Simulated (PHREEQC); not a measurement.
Synthetic water in mg/L, 25 °C, pH 6.72, pe 12.3:

```
constituent          mg/L
------------------  -----
Na                   48.4
K                    19.3
Ca                   5.02
Mg                   13.5
Cl                   7.87
S(6) as SO4          44.3
Alkalinity as HCO3    171
Br                   1.41
Si as SiO2          0.135
Cu(2)                4.98
Ba                   1.45
Cd                    5.3
```

Valence states are taken as typed.

Model: ion-association model, wateq4f.dat, run in PHREEQC.

Each row changes one thing in this solution. Precipitation was switched off in this run.

```json
[
 {"case": "as made", "ionic strength (mol/kgw)": "0.00501", "HCO3- (mol/kgw)": "0.00267", "CO2 (mol/kgw)": "0.00106", "Mg+2 (mol/kgw)": "0.000515", "SO4-2 (mol/kgw)": "0.000419", "Ca+2 (mol/kgw)": "0.000117", "SI of Cu(OH)2 (Cu(OH)2)": "-0.13", "SI of Antlerite (Cu3(OH)4SO4)": "+0.29"},
 {"case": "Si from 0.135 to 0.0675 mg/L", "ionic strength (mol/kgw)": "0.00501", "HCO3- (mol/kgw)": "0.00267", "CO2 (mol/kgw)": "0.00106", "Mg+2 (mol/kgw)": "0.000515", "SO4-2 (mol/kgw)": "0.000419", "Ca+2 (mol/kgw)": "0.000117", "SI of Cu(OH)2 (Cu(OH)2)": "-0.13", "SI of Antlerite (Cu3(OH)4SO4)": "+0.29"},
 {"case": "pH from 6.72 to 6.42 at the same alkalinity", "ionic strength (mol/kgw)": "0.00504", "HCO3- (mol/kgw)": "0.00270", "CO2 (mol/kgw)": "0.00214", "Mg+2 (mol/kgw)": "0.000515", "SO4-2 (mol/kgw)": "0.000419", "Ca+2 (mol/kgw)": "0.000117", "SI of Cu(OH)2 (Cu(OH)2)": "-0.57", "SI of Antlerite (Cu3(OH)4SO4)": "-0.42"},
 {"case": "all concentrations times 4 at the same typed pH", "ionic strength (mol/kgw)": "0.0190", "HCO3- (mol/kgw)": "0.0105", "CO2 (mol/kgw)": "0.00393", "Mg+2 (mol/kgw)": "0.00186", "SO4-2 (mol/kgw)": "0.00149", "Ca+2 (mol/kgw)": "0.000424", "SI of Cu(OH)2 (Cu(OH)2)": "-0.01", "SI of Antlerite (Cu3(OH)4SO4)": "+1.12"},
 {"case": "temperature from 25 to 20 °C at the same typed pH", "ionic strength (mol/kgw)": "0.00503", "HCO3- (mol/kgw)": "0.00268", "CO2 (mol/kgw)": "0.00114", "Mg+2 (mol/kgw)": "0.000518", "SO4-2 (mol/kgw)": "0.000422", "Ca+2 (mol/kgw)": "0.000117", "SI of Cu(OH)2 (Cu(OH)2)": "-0.30", "SI of Antlerite (Cu3(OH)4SO4)": "+0.36"},
 {"case": "pH from 6.72 to 7.22 at the same alkalinity", "ionic strength (mol/kgw)": "0.00497", "HCO3- (mol/kgw)": "0.00264", "CO2 (mol/kgw)": "0.000331", "Mg+2 (mol/kgw)": "0.000515", "SO4-2 (mol/kgw)": "0.000419", "Ca+2 (mol/kgw)": "0.000117", "SI of Cu(OH)2 (Cu(OH)2)": "+0.41", "SI of Antlerite (Cu3(OH)4SO4)": "+0.93"}
]
```

Some of these states are supersaturated (in Otavite, Malachite, Barite, for instance). The database's cadmium carbonate complexes are estimates of doubtful size. The database's constant for dissolved Cu(OH)2 is higher than later reviews accept.
